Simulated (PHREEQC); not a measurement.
0.18 g of hydrous ferric oxide (600 m²/g; 0.2 weak and 0.005 strong sites per Fe, Dzombak-Morel constants, diffuse double layer) in 1 kg of water with 0.005 mol/kgw of an inert sodium salt and 0.00043 mmol/kgw CdCl2, at 25 °C; the pH is set by adding NaOH or the inert anion's acid. Oxygen alone is held at its pressure in air (log pO2 = -0.68). CO2 from the air is kept out. Precipitation was switched off in this run.

Base run: PHREEQC, ion-association model, wateq4f.dat. Each further column changes one thing. The table gives surface charge σ (C/m²).

```
pH      base  background salt from 0.005 to 0.0005 mol/kgw  oxide from 0.18 to 0.9 g/kgw  0.0017 mol/kgw ZnSO4 added
----  ------  --------------------------------------------  ----------------------------  --------------------------
4      0.183                                         0.099                         0.187                       0.025
4.5    0.131                                         0.063                         0.134                       0.024
5.5    0.060                                         0.023                         0.060                       0.021
6      0.038                                         0.014                         0.038                       0.019
6.5    0.023                                         0.008                         0.023                       0.021
7.5    0.006                                         0.002                         0.006                       0.030
8      0.001                                         0.000                         0.001                       0.035
8.5   -0.004                                        -0.001                        -0.004                       0.036
9.5   -0.018                                        -0.006                        -0.018                       0.016
10    -0.030                                        -0.012                        -0.031                       0.007
10.5  -0.050                                        -0.023                        -0.051                       0.000
11.5  -0.132                                        -0.103                        -0.133                      -0.024
12    -0.215                                        -0.198                        -0.216                      -0.067
```

 In at least one series the solution becomes supersaturated in solids that the run did not let form, among them Zn(OH)2-e, Zn4(OH)6SO4, Zn5(OH)8Cl2.
